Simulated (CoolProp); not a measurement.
A simple Rankine cycle with R1234ze(Z): condensing at 326.15 K, boiler at 1.72 MPa, turbine inlet 386.9 K, turbine efficiency 0.7, pump efficiency 0.6, no recuperator. Each further row changes one setting.

Model: reference Helmholtz-energy equation of state, Akasaka 2019, in CoolProp.

```
case                             thermal efficiency (%)  net work (kJ/kg)  heat in (kJ/kg)  turbine exit temperature (K)  volume ratio over the turbine
-------------------------------  ----------------------  ----------------  ---------------  ----------------------------  -----------------------------
as stated                                           8.3              18.2              219                         339.5                           4.68
turbine inlet 406.9 K                               8.4        (withheld)              246                         363.8                           4.42
condensing temperature 318.15 K              (withheld)              21.6              230                         333.6                           5.93
boiler pressure 1.2 MPa                             6.6        (withheld)              233                    (withheld)                           2.97
turbine efficiency 0.6                       (withheld)              15.3              219                         342.3                           4.74
```

**Question.** What belongs in the gaps?

**Answer.** 
- turbine inlet 406.9 K, net work (kJ/kg): 20.8
- condensing temperature 318.15 K, thermal efficiency (%): 9.4
- boiler pressure 1.2 MPa, net work (kJ/kg): 15.5
- boiler pressure 1.2 MPa, turbine exit temperature (K): 356.3
- turbine efficiency 0.6, thermal efficiency (%): 7.0
